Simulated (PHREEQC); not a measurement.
PHREEQC input (ion-association model, wateq4f.dat):

```
SOLUTION_SPECIES
  PO4-3 + 3H+ = H3PO4  # constants of phreeqc.dat
    -log_k 21.721
    -delta_h -10.1 kJ
SOLUTION 1
  temp 20
  units mmol/kgw
  pH 7 charge
  S(6) 15.8
  Cu(2) 8.9
  Cl 0.52
  Zn 0.26
  P 41
  Na 54.8
END
```

Output:

```
Initial solution 1.

-----------------------------Solution composition------------------------------

	Elements           Molality       Moles

	Cl                5.200e-04   5.200e-04
	Cu(2)             8.900e-03   8.900e-03
	Na                5.480e-02   5.480e-02
	P                 4.100e-02   4.100e-02
	S(6)              1.580e-02   1.580e-02
	Zn                2.600e-04   2.600e-04

----------------------------Description of solution----------------------------

                                       pH  =   4.536      Charge balance
                                       pe  =   4.000
                        Activity of water  =   0.998
                 Ionic strength (mol/kgw)  =   8.557e-02
                       Mass of water (kg)  =   1.000e+00
                 Total alkalinity (eq/kg)  =  -1.812e-13
                       Temperature (°C)  =  20.00
                  Electrical balance (eq)  =   6.631e-13
 Percent error, 100*(Cat-|An|)/(Cat+|An|)  =   0.00
                               Iterations  =  13
                                  Total H  = 1.110944e+02
                                  Total O  = 5.573342e+01

----------------------------Distribution of species----------------------------

                                               Log       Log       Log    mole V
   Species          Molality    Activity  Molality  Activity     Gamma  cm³/mol

   H+              3.495e-05   2.911e-05    -4.457    -4.536    -0.079      0.00
   OH-             3.004e-10   2.328e-10    -9.522    -9.633    -0.111     (0)
   H2O             5.551e+01   9.980e-01     1.744    -0.001     0.000     18.05
Cl            5.200e-04
   Cl-             5.170e-04   4.018e-04    -3.287    -3.396    -0.109     (0)
   CuCl+           2.915e-06   2.279e-06    -5.535    -5.642    -0.107     (0)
   ZnCl+           8.137e-08   6.361e-08    -7.090    -7.196    -0.107     (0)
   CuCl2           4.563e-10   4.654e-10    -9.341    -9.332     0.009     (0)
   ZnOHCl          3.293e-11   3.358e-11   -10.482   -10.474     0.009     (0)
   ZnCl2           2.571e-11   2.622e-11   -10.590   -10.581     0.009     (0)
   ZnCl3-          1.467e-14   1.147e-14   -13.834   -13.941    -0.107     (0)
   CuCl3-          7.756e-16   6.063e-16   -15.110   -15.217    -0.107     (0)
   ZnCl4-2         5.571e-18   2.218e-18   -17.254   -17.654    -0.400     (0)
   CuCl4-2         2.726e-21   1.085e-21   -20.564   -20.964    -0.400     (0)
Cu(2)         8.900e-03
   Cu+2            6.420e-03   2.703e-03    -2.192    -2.568    -0.376     (0)
   CuSO4           2.475e-03   2.524e-03    -2.606    -2.598     0.009     (0)
   CuCl+           2.915e-06   2.279e-06    -5.535    -5.642    -0.107     (0)
   CuOH+           1.186e-06   9.268e-07    -5.926    -6.033    -0.107     (0)
   Cu2(OH)2+2      5.777e-07   2.269e-07    -6.238    -6.644    -0.406     (0)
   Cu(OH)2         6.510e-08   6.640e-08    -7.186    -7.178     0.009     (0)
   CuCl2           4.563e-10   4.654e-10    -9.341    -9.332     0.009     (0)
   CuCl3-          7.756e-16   6.063e-16   -15.110   -15.217    -0.107     (0)
   Cu(OH)3-        1.733e-16   1.372e-16   -15.761   -15.863    -0.101     (0)
   CuCl4-2         2.726e-21   1.085e-21   -20.564   -20.964    -0.400     (0)
   Cu(OH)4-2       2.390e-24   9.386e-25   -23.622   -24.028    -0.406     (0)
H(0)          1.237e-20
   H2              6.186e-21   6.309e-21   -20.209   -20.200     0.009     (0)
Na            5.480e-02
   Na+             5.357e-02   4.250e-02    -1.271    -1.372    -0.101     (0)
   NaSO4-          1.223e-03   9.770e-04    -2.913    -3.010    -0.097     (0)
   NaHPO4-         6.992e-06   5.586e-06    -5.155    -5.253    -0.097     (0)
O(0)          0.000e+00
   O2              0.000e+00   0.000e+00   -53.631   -53.623     0.009     (0)
P             4.100e-02
   H2PO4-          4.070e-02   3.251e-02    -1.390    -1.488    -0.097     (0)
   HPO4-2          1.693e-04   6.741e-05    -3.771    -4.171    -0.400     (0)
   H3PO4           1.286e-04   1.311e-04    -3.891    -3.882     0.009     (0)
   NaHPO4-         6.992e-06   5.586e-06    -5.155    -5.253    -0.097     (0)
   PO4-3           7.494e-12   9.432e-13   -11.125   -12.025    -0.900     (0)
S(6)          1.580e-02
   SO4-2           1.199e-02   4.737e-03    -1.921    -2.324    -0.403     (0)
   CuSO4           2.475e-03   2.524e-03    -2.606    -2.598     0.009     (0)
   NaSO4-          1.223e-03   9.770e-04    -2.913    -3.010    -0.097     (0)
   ZnSO4           7.707e-05   7.860e-05    -4.113    -4.105     0.009     (0)
   HSO4-           1.528e-05   1.205e-05    -4.816    -4.919    -0.103     (0)
   Zn(SO4)2-2      8.014e-06   3.147e-06    -5.096    -5.502    -0.406     (0)
Zn            2.600e-04
   Zn+2            1.748e-04   7.361e-05    -3.757    -4.133    -0.376     (0)
   ZnSO4           7.707e-05   7.860e-05    -4.113    -4.105     0.009     (0)
   Zn(SO4)2-2      8.014e-06   3.147e-06    -5.096    -5.502    -0.406     (0)
   ZnCl+           8.137e-08   6.361e-08    -7.090    -7.196    -0.107     (0)
   ZnOH+           2.377e-09   1.882e-09    -8.624    -8.725    -0.101     (0)
   ZnOHCl          3.293e-11   3.358e-11   -10.482   -10.474     0.009     (0)
   ZnCl2           2.571e-11   2.622e-11   -10.590   -10.581     0.009     (0)
   Zn(OH)2         1.068e-12   1.090e-12   -11.971   -11.963     0.009     (0)
   ZnCl3-          1.467e-14   1.147e-14   -13.834   -13.941    -0.107     (0)
   ZnCl4-2         5.571e-18   2.218e-18   -17.254   -17.654    -0.400     (0)
   Zn(OH)3-        1.492e-19   1.181e-19   -18.826   -18.928    -0.101     (0)
   Zn(OH)4-2       1.635e-27   6.420e-28   -26.787   -27.192    -0.406     (0)

------------------------------Saturation indices-------------------------------

  Phase               SI** log IAP   log K(293 K,   1 atm)

  Antlerite        -0.18      8.11    8.29  Cu3(OH)4SO4
  Atacamite        -2.50      5.07    7.57  Cu2(OH)3Cl
  Bianchite        -4.70     -6.46   -1.76  ZnSO4:6H2O
  Brochantite      -0.73     14.61   15.34  Cu4(OH)6SO4
  Chalcanthite     -2.24     -4.90   -2.66  CuSO4:5H2O
  Cu(OH)2          -2.33      6.50    8.83  Cu(OH)2
  Cu3(PO4)2         5.09    -31.76  -36.85  Cu3(PO4)2
  Cu3(PO4)2:3H2O    3.36    -31.76  -35.12  Cu3(PO4)2:3H2O
  CuOCuSO4        -10.36      1.61   11.97  CuO:CuSO4
  CuSO4            -8.13     -4.89    3.24  CuSO4
  Goslarite        -4.46     -6.46   -2.00  ZnSO4:7H2O
  H2(g)           -17.07    -20.20   -3.13  H2
  H2O(g)           -1.64     -0.00    1.64  H2O
  Halite           -6.34     -4.77    1.57  NaCl
  Langite          -2.67     14.61   17.29  Cu4(OH)6SO4:H2O
  Melanothallite  -13.24     -9.36    3.88  CuCl2
  Mirabilite       -3.73     -5.08   -1.35  Na2SO4:10H2O
  O2(g)           -50.77    -53.62   -2.85  O2
  Tenorite         -1.31      6.50    7.81  CuO
  Thenardite       -4.90     -5.07   -0.17  Na2SO4
  Zincite(c)       -6.48      4.94   11.41  ZnO
  Zincosite        -9.71     -6.46    3.25  ZnSO4
  Zn(OH)2-a        -7.51      4.94   12.45  Zn(OH)2
  Zn(OH)2-b        -6.81      4.94   11.75  Zn(OH)2
  Zn(OH)2-c        -7.26      4.94   12.20  Zn(OH)2
  Zn(OH)2-e        -6.56      4.94   11.50  Zn(OH)2
  Zn(OH)2-g        -6.77      4.94   11.71  Zn(OH)2
  Zn2(OH)2SO4      -9.02     -1.52    7.50  Zn2(OH)2SO4
  Zn2(OH)3Cl      -13.26      1.94   15.20  Zn2(OH)3Cl
  Zn3(PO4)2:4w     -4.41    -36.45  -32.04  Zn3(PO4)2:4H2O
  Zn3O(SO4)2      -27.77     -7.98   19.80  ZnO:2ZnSO4
  Zn4(OH)6SO4     -20.05      8.35   28.40  Zn4(OH)6SO4
  Zn5(OH)8Cl2     -29.68      8.82   38.50  Zn5(OH)8Cl2
  ZnCl2           -18.17    -10.93    7.25  ZnCl2
  ZnMetal         -38.35    -12.13   26.22  Zn
  ZnO(a)           -6.37      4.94   11.31  ZnO
  ZnSO4:H2O        -6.02     -6.46   -0.44  ZnSO4:H2O

**For a gas, SI = log10(fugacity). Fugacity = pressure * phi / 1 atm.
  For ideal gases, phi = 1.
```

This is a speciation only: nothing precipitates in the calculation. Examples of supersaturated solids here: Cu3(PO4)2:3H2O. Others may be too. H3PO4, which wateq4f.dat lacks, is added to it with the constant of phreeqc.dat. The database has no phosphate complexes of Cu, Zn. Rows of some solids may be left out of the saturation table. The pe isn't typed and stays at its default of 4, so the indices of metals, sulfur and redox gases mean little.
